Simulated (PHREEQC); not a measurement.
Part of a PHREEQC output (ion-association model, phreeqc.dat) (species under 1e-09 mol/kgw left out):

```
Initial solution 1.

-----------------------------Solution composition------------------------------

	Elements           Molality       Moles

	Al                1.600e-02   1.600e-02
	Br                2.600e-01   2.600e-01
	Cl                4.800e-02   4.800e-02
	K                 2.000e-04   2.000e-04
	Si                1.000e-04   1.000e-04
	Sr                1.300e-01   1.300e-01

----------------------------Description of solution----------------------------

                                       pH  =   2.952      Charge balance
                                       pe  =   4.000
    Specific Conductance (µS/cm,  85°C)  = 65547
                        Density (g/cm³)  =   0.99746
                               Volume (L)  =   1.03698
                        Activity of water  =   0.992
                 Ionic strength (mol/kgw)  =   4.827e-01
                       Mass of water (kg)  =   1.000e+00
                 Total alkalinity (eq/kg)  =   2.000e-04
                       Temperature (°C)  =  85.00
                  Electrical balance (eq)  =   7.330e-12
 Percent error, 100*(Cat-|An|)/(Cat+|An|)  =   0.00
                               Iterations  =  12
                                  Total H  = 1.110160e+02
                                  Total O  = 5.550832e+01

----------------------------Distribution of species----------------------------

                                               Log       Log       Log    mole V
   Species          Molality    Activity  Molality  Activity     Gamma  cm³/mol

   H+              1.501e-03   1.116e-03    -2.824    -2.952    -0.129      0.00
   H2O             5.551e+01   9.923e-01     1.744    -0.003     0.000     18.60
Al            1.600e-02
   Al+3            1.442e-02   1.002e-03    -1.841    -2.999    -1.158    -44.21
   AlOH+2          1.457e-03   2.862e-04    -2.836    -3.543    -0.707    -28.84
   Al(OH)2+        1.214e-04   8.084e-05    -3.916    -4.092    -0.177     (0)
   Al(OH)3         1.787e-07   1.997e-07    -6.748    -6.700     0.048     (0)
   Al(OH)4-        2.623e-09   1.675e-09    -8.581    -8.776    -0.195     (0)
Br            2.600e-01
   Br-             2.600e-01   1.513e-01    -0.585    -0.820    -0.235     25.53
Cl            4.800e-02
   Cl-             4.800e-02   2.972e-02    -1.319    -1.527    -0.208     18.15
K             2.000e-04
   K+              2.000e-04   1.225e-04    -3.699    -3.912    -0.213     10.66
Si            1.000e-04
   H4SiO4          1.000e-04   1.118e-04    -4.000    -3.952     0.048     49.23
Sr            1.300e-01
   Sr+2            1.300e-01   2.851e-02    -0.886    -1.545    -0.659    -17.45

------------------------------Saturation indices-------------------------------

  Phase               SI** log IAP   log K(358 K,   1 atm)

  Al(OH)3(a)       -1.70      5.85    7.55  Al(OH)3
  Chalcedony       -0.97     -3.94   -2.97  SiO2
  Gibbsite          0.54      5.85    5.31  Al(OH)3
  H2(g)           -14.15    -17.27   -3.12  H2
  H2O(g)           -0.25     -0.00    0.25  H2O
  K-mica           -0.65      4.76    5.41  KAl3Si3O10(OH)2
  Kaolinite         0.71      3.81    3.10  Al2Si2O5(OH)4
  O2(g)           -38.62    -41.73   -3.11  O2
  Quartz           -0.70     -3.94   -3.24  SiO2
  SiO2(a)          -1.64     -3.94   -2.30  SiO2
  Sylvite          -6.59     -5.44    1.15  KCl

**For a gas, SI = log10(fugacity). Fugacity = pressure * phi / 1 atm.
  For ideal gases, phi = 1.
```

**Question.** What share of the Al does its main species hold, and what mean charge does dissolved Al carry?

**Answer.** Al+3 holds 90 % of the Al; over all its species the charge per Al is 2.89.

No solid was allowed to form. Saturation is exceeded, for instance for Gibbsite (slow to form); the values hold only as long as no solid forms. At this temperature some constants are extrapolated from 25 °C, and those without enthalpy data are left unchanged. Rows of some solids may be left out of the saturation table. The pe isn't typed and stays at its default of 4, so the indices of metals, sulfur and redox gases mean little. Solids whose constants lack an enthalpy keep their 25 °C log K in the table.
